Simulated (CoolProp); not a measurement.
A single-stage vapour-compression cycle with the fluid: evaporating at 212.15 K (dew point), condensing at 250.15 K (bubble point), superheat 8 K, subcooling 0 K, compressor efficiency 0.8, no pressure losses. The same conditions are run with several fluids, on thermodynamics alone (safety and materials aside).

The numbers come from the reference Helmholtz-energy equation of state of each fluid (C3F8 (R218): Lemmon 2006; ethylene: Smukala 2000; R507A: Lemmon 2003; dimethyl ether: Wu 2011; R1234ze(E): Thol 2016; C2F6 (R116): Lemmon 2006) in CoolProp. Blends and air are pseudo-pure fits.

| fluid | cooling COP | pressure ratio | discharge temperature (K) | refrigerating effect (kJ/kg) | volumetric capacity (kJ/m³) |
|---|---|---|---|---|---|
| C3F8 (R218) | 3.61 | 6.23 | 256.6 | 82.1 | ? |
| ethylene | 3.29 | 3.22 | ? | 312 | 3930 |
| R507A | 3.78 | 5.82 | 280.7 | 164 | 439 |
| dimethyl ether | 3.87 | 7.18 | 305.3 | 431 | 167 |
| R1234ze(E) | 3.86 | 8.11 | 279.5 | 177 | 116 |
| C2F6 (R116) | ? | ? | 262.4 | 74.1 | 1400 |

Q: What belongs in the gaps?

A: 
- C3F8 (R218), volumetric capacity (kJ/m³): 251
- ethylene, discharge temperature (K): 299.7
- C2F6 (R116), cooling COP: 3.35
- C2F6 (R116), pressure ratio: 4.09
